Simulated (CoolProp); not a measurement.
A single-stage vapour-compression cycle with acetone: evaporating at 277.15 K (dew point), condensing at 320.15 K (bubble point), superheat 2 K, subcooling 8 K, compressor efficiency 0.9, no pressure losses. Each further row changes one setting.

Values from CoolProp's reference Helmholtz-energy equation of state, Lemmon 2006. It is a short technical equation, of lower accuracy than the large ones.

```json
[
 {"case": "as stated", "cooling COP": "5.36", "pressure ratio": "6.42", "discharge temperature (K)": "349.3", "refrigerating effect (kJ/kg)": "483", "volumetric capacity (kJ/m³)": "140"},
 {"case": "evaporating temperature 282.15 K", "cooling COP": "6.27", "pressure ratio": "5.00", "discharge temperature (K)": "345.0", "refrigerating effect (kJ/kg)": "488", "volumetric capacity (kJ/m³)": "180"},
 {"case": "condensing temperature 315.15 K", "cooling COP": "6.15", "pressure ratio": "5.33", "discharge temperature (K)": "342.0", "refrigerating effect (kJ/kg)": "494", "volumetric capacity (kJ/m³)": "143"},
 {"case": "subcooling 13 K", "cooling COP": "5.48", "pressure ratio": "6.42", "discharge temperature (K)": "349.3", "refrigerating effect (kJ/kg)": "494", "volumetric capacity (kJ/m³)": "143"},
 {"case": "superheat 12 K", "cooling COP": "5.31", "pressure ratio": "6.42", "discharge temperature (K)": "359.9", "refrigerating effect (kJ/kg)": "496", "volumetric capacity (kJ/m³)": "139"},
 {"case": "compressor efficiency 0.8", "cooling COP": "4.77", "pressure ratio": "6.42", "discharge temperature (K)": "356.6", "refrigerating effect (kJ/kg)": "483", "volumetric capacity (kJ/m³)": "140"}
]
```
